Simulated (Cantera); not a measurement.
An adiabatic, constant-pressure homogeneous reactor starts with 3.12 % C2H4, 20.4 % O2, 76.5 % N2, equivalence ratio 0.46, at 1798 K and 810000 Pa.

Computed with Cantera and GRI-Mech 3.0 (53 species, 325 reactions). GRI-Mech 3.0 was tuned for natural gas; its chemistry of ethylene as a main component is partial and can be far from experiment.

Question: Predict: time of steepest temperature rise; temperature at 1.00 s; equilibrium temperature; x(O2) at 1.00 s; x(HCO) at 1.00 s; x(OH) at 1.00 s; x(CO) at 1.00 s; x(N2O) at 1.00 s.

Answer: 
```
Quantity                                                             Value
---------------------------------  ---------------------------------------
time of steepest temperature rise                                  2.30 µs
temperature at 1.00 s                                               2692 K
equilibrium temperature                                             2692 K
x(O2) at 1.00 s                      0.0978 (gas-phase equilibrium 0.0978)
x(HCO) at 1.00 s                   3.09e-9 (gas-phase equilibrium 3.09e-9)
x(OH) at 1.00 s                    0.00929 (gas-phase equilibrium 0.00929)
x(CO) at 1.00 s                    0.00599 (gas-phase equilibrium 0.00599)
x(N2O) at 1.00 s                   3.25e-6 (gas-phase equilibrium 3.25e-6)
```
